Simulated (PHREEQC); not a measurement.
PHREEQC input (ion-association model, phreeqc.dat):

```
SOLUTION 1
  temp 25
  units mol/kgw
  pH 7 charge
  S(6) 0.06
  Cu(2) 0.06
  F 0.0027
  Na 0.002736
  Cl 3.6e-05
  C(4) 1 CO2(g) -1
END
```

Output (species under 1e-10 mol/kgw left out):

```
Initial solution 1.

-----------------------------Solution composition------------------------------

	Elements           Molality       Moles

	C(4)              3.552e-03   3.552e-03  Equilibrium with CO2(g)
	Cl                3.600e-05   3.600e-05
	Cu(2)             6.000e-02   6.000e-02
	F                 2.700e-03   2.700e-03
	Na                2.736e-03   2.736e-03
	S(6)              6.000e-02   6.000e-02

----------------------------Description of solution----------------------------

                                       pH  =   4.261      Charge balance
                                       pe  =   4.000
    Specific Conductance (µS/cm,  25°C)  = 6167
                        Density (g/cm³)  =   1.00672
                               Volume (L)  =   1.00311
                        Activity of water  =   0.998
                 Ionic strength (mol/kgw)  =   1.346e-01
                       Mass of water (kg)  =   1.000e+00
                 Total alkalinity (eq/kg)  =  -1.608e-16
                       Total CO2 (mol/kg)  =   3.552e-03
                       Temperature (°C)  =  25.00
                  Electrical balance (eq)  =   1.665e-16
 Percent error, 100*(Cat-|An|)/(Cat+|An|)  =   0.00
                               Iterations  =  11
                                  Total H  = 1.110130e+02
                                  Total O  = 5.575359e+01

----------------------------Distribution of species----------------------------

                                               Log       Log       Log    mole V
   Species          Molality    Activity  Molality  Activity     Gamma  cm³/mol

   H+              6.740e-05   5.481e-05    -4.171    -4.261    -0.090      0.00
   OH-             2.496e-10   1.843e-10    -9.603    -9.734    -0.132     -3.65
   H2O             5.551e+01   9.983e-01     1.744    -0.001     0.000     18.07
C(4)          3.552e-03
   CO2             3.297e-03   3.401e-03    -2.482    -2.468     0.013     34.43
   CuHCO3+         2.171e-04   1.661e-04    -3.663    -3.780    -0.116     (0)
   HCO3-           3.577e-05   2.755e-05    -4.447    -4.560    -0.113     25.31
   CuCO3           1.476e-06   1.523e-06    -5.831    -5.817     0.013     (0)
   (CO2)2          2.058e-07   2.123e-07    -6.687    -6.673     0.013     68.87
   NaHCO3          2.988e-08   3.083e-08    -7.525    -7.511     0.013      1.80
Cl            3.600e-05
   Cl-             3.488e-05   2.598e-05    -4.457    -4.585    -0.128     18.39
   CuCl+           1.125e-06   8.411e-07    -5.949    -6.075    -0.126      1.02
Cu(2)         6.000e-02
   Cu+2            3.271e-02   1.203e-02    -1.485    -1.920    -0.434    -25.87
   CuSO4           2.661e-02   2.745e-02    -1.575    -1.562     0.013     13.09
   CuF+            4.486e-04   3.432e-04    -3.348    -3.464    -0.116     (0)
   CuHCO3+         2.171e-04   1.661e-04    -3.663    -3.780    -0.116     (0)
   Cu2(OH)2+2      6.131e-06   2.100e-06    -5.212    -5.678    -0.465     (0)
   CuOH+           2.930e-06   2.191e-06    -5.533    -5.659    -0.126     (0)
   CuCO3           1.476e-06   1.523e-06    -5.831    -5.817     0.013     (0)
   CuCl+           1.125e-06   8.411e-07    -5.949    -6.075    -0.126      1.02
   Cu(OH)2         8.082e-08   8.336e-08    -7.092    -7.079     0.013     (0)
F             2.700e-03
   F-              2.123e-03   1.568e-03    -2.673    -2.805    -0.132     -1.00
   CuF+            4.486e-04   3.432e-04    -3.348    -3.464    -0.116     (0)
   HF              1.249e-04   1.289e-04    -3.903    -3.890     0.013     12.50
   NaF             1.740e-06   1.795e-06    -5.759    -5.746     0.013      7.26
   HF2-            1.013e-06   7.752e-07    -5.994    -6.111    -0.116     22.38
Na            2.736e-03
   Na+             2.590e-03   1.990e-03    -2.587    -2.701    -0.114     -1.03
   NaSO4-          1.447e-04   1.114e-04    -3.840    -3.953    -0.113     16.79
   NaF             1.740e-06   1.795e-06    -5.759    -5.746     0.013      7.26
   NaHCO3          2.988e-08   3.083e-08    -7.525    -7.511     0.013      1.80
S(6)          6.000e-02
   SO4-2           3.317e-02   1.118e-02    -1.479    -1.952    -0.472     15.78
   CuSO4           2.661e-02   2.745e-02    -1.575    -1.562     0.013     13.09
   NaSO4-          1.447e-04   1.114e-04    -3.840    -3.953    -0.113     16.79
   HSO4-           7.784e-05   5.955e-05    -4.109    -4.225    -0.116     40.58

------------------------------Saturation indices-------------------------------

  Phase               SI** log IAP   log K(298 K,   1 atm)

  CO2(g)           -1.00     -2.47   -1.47  CO2	 Pressure   0.1 atm, phi 0.999
  H2(g)           -16.57    -19.67   -3.10  H2
  H2O(g)           -1.50     -0.00    1.50  H2O
  Halite           -8.86     -7.29    1.57  NaCl
  O2(g)           -50.14    -53.04   -2.89  O2

**For a gas, SI = log10(fugacity). Fugacity = pressure * phi / 1 atm.
  For ideal gases, phi = 1.
```

This is a speciation only: nothing precipitates in the calculation. Rows of some solids may be left out of the saturation table. The pe isn't typed and stays at its default of 4, so the indices of metals, sulfur and redox gases mean little.
